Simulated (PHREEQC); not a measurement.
Part of a PHREEQC output (ion-association model, wateq4f.dat) (species under 1e-09 mol/kgw left out):

```
Initial solution 1.

-----------------------------Solution composition------------------------------

	Elements           Molality       Moles

	Cd                2.100e-02   2.100e-02
	I                 4.200e-02   4.200e-02

----------------------------Description of solution----------------------------

                                       pH  =   6.348      Charge balance
                                       pe  =   4.000
                        Activity of water  =   0.999
                 Ionic strength (mol/kgw)  =   2.834e-02
                       Mass of water (kg)  =   1.000e+00
                 Total alkalinity (eq/kg)  =  -4.737e-18
                       Temperature (°C)  =  20.00
                  Electrical balance (eq)  =  -9.794e-14
 Percent error, 100*(Cat-|An|)/(Cat+|An|)  =  -0.00
                               Iterations  =  11
                                  Total H  = 1.110124e+02
                                  Total O  = 5.550622e+01

----------------------------Distribution of species----------------------------

                                               Log       Log       Log    mole V
   Species          Molality    Activity  Molality  Activity     Gamma  cm³/mol

   H+              5.116e-07   4.487e-07    -6.291    -6.348    -0.057      0.00
   OH-             1.782e-08   1.512e-08    -7.749    -7.821    -0.071     (0)
   H2O             5.551e+01   9.993e-01     1.744    -0.000     0.000     18.05
Cd            2.100e-02
   CdI+            1.065e-02   9.092e-03    -1.973    -2.041    -0.069     (0)
   Cd+2            5.899e-03   3.137e-03    -2.229    -2.504    -0.274     (0)
   CdI2            4.454e-03   4.483e-03    -2.351    -2.348     0.003     (0)
   CdOH+           4.666e-07   3.984e-07    -6.331    -6.400    -0.069     (0)
   Cd2OH+3         2.701e-08   6.521e-09    -7.568    -8.186    -0.617     (0)
I             4.200e-02
   I-              2.245e-02   1.917e-02    -1.649    -1.717    -0.069     (0)
   CdI+            1.065e-02   9.092e-03    -1.973    -2.041    -0.069     (0)
   CdI2            4.454e-03   4.483e-03    -2.351    -2.348     0.003     (0)

------------------------------Saturation indices-------------------------------

  Phase               SI** log IAP   log K(293 K,   1 atm)

  Cd(gamma)       -24.32    -10.50   13.82  Cd
  Cd(OH)2          -3.46     10.19   13.65  Cd(OH)2
  Cd(OH)2(a)       -3.80     10.19   13.99  Cd(OH)2
  CdI2             -2.28     -5.94   -3.66  CdI2
  CdMetal         -24.22    -10.50   13.72  Cd
  H2(g)           -20.70    -23.82   -3.13  H2
  H2O(g)           -1.64     -0.00    1.64  H2O
  Monteponite      -3.89     10.19   14.08  CdO
  O2(g)           -43.52    -46.37   -2.85  O2

**For a gas, SI = log10(fugacity). Fugacity = pressure * phi / 1 atm.
  For ideal gases, phi = 1.
```

What share of the Cd does its main species hold, and what mean charge does dissolved Cd carry?

CdI+ holds 51 % of the Cd; over all its species the charge per Cd is 1.07.

No solid was allowed to form. Species that the database lacks are ignored. Rows of some solids may be left out of the saturation table. The pe isn't typed and stays at its default of 4, so the indices of metals, sulfur and redox gases mean little.
